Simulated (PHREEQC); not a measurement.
PHREEQC input (ion-association model, wateq4f.dat):

```
SOLUTION 1
  temp 25
  units mmol/kgw
  pH 7 charge
  N(5) 2
  Ni 1
  Cl 0.077
  Na 0.077
  S(6) 0.22
END
```

Output (species under 1e-10 mol/kgw left out):

```
Initial solution 1.

-----------------------------Solution composition------------------------------

	Elements           Molality       Moles

	Cl                7.700e-05   7.700e-05
	N(5)              2.000e-03   2.000e-03
	Na                7.700e-05   7.700e-05
	Ni                1.000e-03   1.000e-03
	S(6)              2.200e-04   2.200e-04

----------------------------Description of solution----------------------------

                                       pH  =   3.389      Charge balance
                                       pe  =   4.000
                        Activity of water  =   1.000
                 Ionic strength (mol/kgw)  =   3.637e-03
                       Mass of water (kg)  =   1.000e+00
                 Total alkalinity (eq/kg)  =  -4.400e-04
                       Temperature (°C)  =  25.00
                  Electrical balance (eq)  =   3.388e-17
 Percent error, 100*(Cat-|An|)/(Cat+|An|)  =   0.00
                               Iterations  =   7
                                  Total H  = 1.110129e+02
                                  Total O  = 5.551310e+01

----------------------------Distribution of species----------------------------

                                               Log       Log       Log    mole V
   Species          Molality    Activity  Molality  Activity     Gamma  cm³/mol

   H+              4.337e-04   4.084e-04    -3.363    -3.389    -0.026      0.00
   H2O             5.551e+01   9.999e-01     1.744    -0.000     0.000     18.07
Cl            7.700e-05
   Cl-             7.685e-05   7.194e-05    -4.114    -4.143    -0.029     (0)
   NiCl+           1.452e-07   1.360e-07    -6.838    -6.866    -0.028     (0)
N(5)          2.000e-03
   NO3-            2.000e-03   1.871e-03    -2.699    -2.728    -0.029     (0)
Na            7.700e-05
   Na+             7.694e-05   7.210e-05    -4.114    -4.142    -0.028     (0)
   NaSO4-          5.712e-08   5.358e-08    -7.243    -7.271    -0.028     (0)
Ni            1.000e-03
   Ni+2            9.781e-04   7.526e-04    -3.010    -3.123    -0.114     (0)
   NiSO4           2.174e-05   2.176e-05    -4.663    -4.662     0.000     (0)
   NiCl+           1.452e-07   1.360e-07    -6.838    -6.866    -0.028     (0)
   NiOH+           2.716e-10   2.544e-10    -9.566    -9.595    -0.028     (0)
   Ni(SO4)2-2      2.251e-10   1.732e-10    -9.648    -9.761    -0.114     (0)
S(6)          2.200e-04
   SO4-2           1.919e-04   1.483e-04    -3.717    -3.829    -0.112     (0)
   NiSO4           2.174e-05   2.176e-05    -4.663    -4.662     0.000     (0)
   HSO4-           6.283e-06   5.887e-06    -5.202    -5.230    -0.028     (0)
   NaSO4-          5.712e-08   5.358e-08    -7.243    -7.271    -0.028     (0)
   Ni(SO4)2-2      2.251e-10   1.732e-10    -9.648    -9.761    -0.114     (0)

------------------------------Saturation indices-------------------------------

  Phase               SI** log IAP   log K(298 K,   1 atm)

  Bunsenite        -8.80      3.65   12.45  NiO
  H2(g)           -14.78    -17.93   -3.15  H2
  H2O(g)           -1.51     -0.00    1.51  H2O
  Halite           -9.87     -8.29    1.58  NaCl
  Mirabilite      -11.00    -12.11   -1.11  Na2SO4:10H2O
  Morenosite       -4.59     -6.95   -2.36  NiSO4:7H2O
  Ni(OH)2          -7.15      3.65   10.80  Ni(OH)2
  Ni4(OH)6SO4     -27.99      4.01   32.00  Ni4(OH)6SO4
  O2(g)           -53.63    -56.52   -2.89  O2
  Retgersite       -4.91     -6.95   -2.04  NiSO4:6H2O
  Thenardite      -11.93    -12.11   -0.18  Na2SO4

**For a gas, SI = log10(fugacity). Fugacity = pressure * phi / 1 atm.
  For ideal gases, phi = 1.
```

This is a speciation only: nothing precipitates in the calculation. Complexes and solids missing from the database can't appear. Rows of some solids may be left out of the saturation table. The pe isn't typed and stays at its default of 4, so the indices of metals, sulfur and redox gases mean little.
